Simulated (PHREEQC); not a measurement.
# Hard or scaling water: an equilibrium model

A solution holds 0.24 mmol/kgw BaCl2, 15 mmol/kgw Na2SO4 and 15 mmol/kgw KCl, at 40 °C. Closed to the air; pH follows from the charge balance.

The numbers come from PHREEQC with the ion-association model, phreeqc.dat.

No solid was allowed to form.

Task: What ionic strength, specific conductance, density does the model give?

Result: ionic strength 0.0569 mol/kgw; specific conductance 6540 µS/cm; density 0.995 g/cm³.

Task: In which forms is Na present?

Result: Na+ 97 %, NaSO4- 3.0 % of the Na.

Saturation is exceeded, for instance for Barite; the values hold only as long as no solid forms. Constants without temperature data keep their 25 °C values here.
